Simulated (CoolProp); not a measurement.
A single-stage vapour-compression cycle with the fluid: evaporating at 268.15 K (dew point), condensing at 303.15 K (bubble point), superheat 10 K, subcooling 5 K, compressor efficiency 0.85, no pressure losses. The same conditions are run with several fluids, on thermodynamics alone (safety and materials aside).

Model: reference Helmholtz-energy equation of state of each fluid (R21: Platzer 1990; R236FA: Pan 2012; n-perfluoropentane: Gao 2022; CF3OCH3 (HFE-143m): Akasaka 2012; R11: Jacobsen 1992; vinyl chloride: Thol 2022), in CoolProp. The equations of Platzer and Polt are older, rougher fits.

Q: Rank R21, R236FA, n-perfluoropentane, CF3OCH3 (HFE-143m), R11, vinyl chloride by cooling COP, highest first.

A: R11 (6.02), R21 (5.94), vinyl chloride (5.89), R236FA (5.80), CF3OCH3 (HFE-143m) (5.75), n-perfluoropentane (5.59)

```csv
fluid,pressure ratio,discharge temperature (K),refrigerating effect (kJ/kg),volumetric capacity (kJ/m³)
R21,3.76,343.1,222,577
R236FA,3.67,311.0,133,791
n-perfluoropentane,4.41,303.2,77.2,231
CF3OCH3 (HFE-143m),3.10,318.2,168,1680
R11,3.90,329.3,171,333
vinyl chloride,3.18,342.7,311,1250
```

The compression ends wet for: n-perfluoropentane.
